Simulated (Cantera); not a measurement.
## Reactions in the system F-Na-S

Cantera with NASA thermochemical tables; ideal gases at 1 bar, condensed phases pure. Values are per mole of reaction as written; species without (g) are pure solids or liquids, kept so even where they would boil at 1 bar.

Na2S + 6 F(g) → 2 Na + SF6(g)

```json
[
 {"T (K)": "923", "ΔH° (kJ)": "-1342.3", "ΔS° (J/K)": "-675.8", "ΔG° (kJ)": "-718.6", "log10 K": "40.66", "condensed phases": "Na2S(s), Na(l)"},
 {"T (K)": "998", "ΔH° (kJ)": "-1343.4", "ΔS° (J/K)": "-676.9", "ΔG° (kJ)": "-667.8", "log10 K": "34.95", "condensed phases": "Na2S(s), Na(l)"},
 {"T (K)": "1073", "ΔH° (kJ)": "-1344.5", "ΔS° (J/K)": "-678.0", "ΔG° (kJ)": "-617.0", "log10 K": "30.04", "condensed phases": "Na2S(s), Na(l)"},
 {"T (K)": "1148", "ΔH° (kJ)": "-1347.0", "ΔS° (J/K)": "-680.3", "ΔG° (kJ)": "-566.1", "log10 K": "25.76", "condensed phases": "Na2S(s), Na(l)"},
 {"T (K)": "1223", "ΔH° (kJ)": "-1352.2", "ΔS° (J/K)": "-684.6", "ΔG° (kJ)": "-515.0", "log10 K": "21.99", "condensed phases": "Na2S(s), Na(l)"},
 {"T (K)": "1298", "ΔH° (kJ)": "-1360.4", "ΔS° (J/K)": "-691.1", "ΔG° (kJ)": "-463.4", "log10 K": "18.65", "condensed phases": "Na2S(s), Na(l)"},
 {"T (K)": "1373", "ΔH° (kJ)": "-1364.8", "ΔS° (J/K)": "-694.4", "ΔG° (kJ)": "-411.4", "log10 K": "15.65", "condensed phases": "Na2S(s), Na(l)"},
 {"T (K)": "1448", "ΔH° (kJ)": "-1387.5", "ΔS° (J/K)": "-710.1", "ΔG° (kJ)": "-359.3", "log10 K": "12.96", "condensed phases": "Na2S(l), Na(l)"}
]
```
